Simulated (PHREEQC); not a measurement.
Part of a PHREEQC output (ion-association model, phreeqc.dat) (species under 1e-09 mol/kgw left out):

```
Initial solution 1.

-----------------------------Solution composition------------------------------

	Elements           Molality       Moles

	S(6)              3.600e-02   3.600e-02
	Zn                3.600e-02   3.600e-02

----------------------------Description of solution----------------------------

                                       pH  =   5.632      Charge balance
                                       pe  =   4.000
    Specific Conductance (µS/cm,  25°C)  = 3651
                        Density (g/cm³)  =   1.00279
                               Volume (L)  =   1.00302
                        Activity of water  =   0.999
                 Ionic strength (mol/kgw)  =   8.117e-02
                       Mass of water (kg)  =   1.000e+00
                 Total alkalinity (eq/kg)  =  -2.754e-16
                       Temperature (°C)  =  25.00
                  Electrical balance (eq)  =  -3.719e-13
 Percent error, 100*(Cat-|An|)/(Cat+|An|)  =  -0.00
                               Iterations  =  14
                                  Total H  = 1.110124e+02
                                  Total O  = 5.565022e+01

----------------------------Distribution of species----------------------------

                                               Log       Log       Log    mole V
   Species          Molality    Activity  Molality  Activity     Gamma  cm³/mol

   H+              2.796e-06   2.332e-06    -5.553    -5.632    -0.079      0.00
   OH-             5.580e-09   4.337e-09    -8.253    -8.363    -0.109     -3.78
   H2O             5.551e+01   9.991e-01     1.744    -0.000     0.000     18.07
S(6)          3.600e-02
   SO4-2           1.822e-02   7.267e-03    -1.739    -2.139    -0.399     15.47
   ZnSO4           1.363e-02   1.389e-02    -1.865    -1.857     0.008     21.71
   Zn(SO4)2-2      2.073e-03   8.204e-04    -2.683    -3.086    -0.403    -11.58
   HSO4-           2.077e-06   1.647e-06    -5.683    -5.783    -0.101     40.51
Zn            3.600e-02
   Zn+2            2.029e-02   8.153e-03    -1.693    -2.089    -0.396    -24.74
   ZnSO4           1.363e-02   1.389e-02    -1.865    -1.857     0.008     21.71
   Zn(SO4)2-2      2.073e-03   8.204e-04    -2.683    -3.086    -0.403    -11.58
   ZnOH+           4.830e-06   3.831e-06    -5.316    -5.417    -0.101     (0)
   Zn(OH)2         1.850e-08   1.885e-08    -7.733    -7.725     0.008     (0)

------------------------------Saturation indices-------------------------------

  Phase               SI** log IAP   log K(298 K,   1 atm)

  H2(g)           -19.31    -22.41   -3.10  H2
  H2O(g)           -1.50     -0.00    1.50  H2O
  O2(g)           -44.66    -47.55   -2.89  O2
  Zn(OH)2(e)       -2.32      9.18   11.50  Zn(OH)2

**For a gas, SI = log10(fugacity). Fugacity = pressure * phi / 1 atm.
  For ideal gases, phi = 1.
```

Task: What share of the S does its main species hold, and what mean charge does dissolved S carry?

Result: SO4-2 holds 51 % of the S; over all its species the charge per S is -1.13.

Precipitation was switched off in this run. Rows of some solids may be left out of the saturation table. The pe isn't typed and stays at its default of 4, so the indices of metals, sulfur and redox gases mean little. The printed conductance leaves out ions that have no diffusion coefficient in the database.
